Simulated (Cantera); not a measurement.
Reactions in the system H-Nb-O

Cantera with NASA thermochemical tables; ideal gases at 1 bar, condensed phases pure. Values are per mole of reaction as written; species without (g) are pure solids or liquids, kept so even where they would boil at 1 bar. NbO: taken at fixed stoichiometry.

2 OH(g) + Nb → H₂(g) + NbO₂(g)

| T (K) | ΔH° (kJ) | ΔS° (J/K) | ΔG° (kJ) | log10 K |
|---|---|---|---|---|
| 873 | -281.6 | -6.7 | -275.8 | 16.50 |
| 1023 | -282.1 | -7.2 | -274.8 | 14.03 |
| 1173 | -282.7 | -7.7 | -273.7 | 12.19 |
| 1323 | -283.5 | -8.3 | -272.5 | 10.76 |
| 1473 | -284.4 | -9.0 | -271.2 | 9.62 |
| 1623 | -285.4 | -9.7 | -269.8 | 8.68 |
| 1773 | -286.7 | -10.4 | -268.3 | 7.90 |
| 1923 | -288.1 | -11.2 | -266.6 | 7.24 |
| 2073 | -289.8 | -12.0 | -264.9 | 6.67 |
| 2223 | -291.6 | -12.9 | -263.0 | 6.18 |

2 NbO₂(g) + 2 H(g) → 2 NbO + H₂O₂(g)

```csv
T (K),ΔH° (kJ),ΔS° (J/K),ΔG° (kJ),log10 K,condensed phases
873,-1010.6,-448.0,-619.5,37.07,NbO(s)
1023,-1009.0,-446.3,-552.4,28.21,NbO(s)
1173,-1006.7,-444.2,-485.6,21.63,NbO(s)
1323,-1003.8,-441.9,-419.2,16.55,NbO(s)
1473,-1000.3,-439.4,-353.1,12.52,NbO(s)
1623,-996.2,-436.7,-287.4,9.25,NbO(s)
1773,-991.5,-434.0,-222.1,6.54,NbO(s)
1923,-986.3,-431.2,-157.2,4.27,NbO(s)
2073,-980.6,-428.3,-92.7,2.34,NbO(s)
2223,-803.6,-348.1,-29.7,0.70,NbO(l)
```
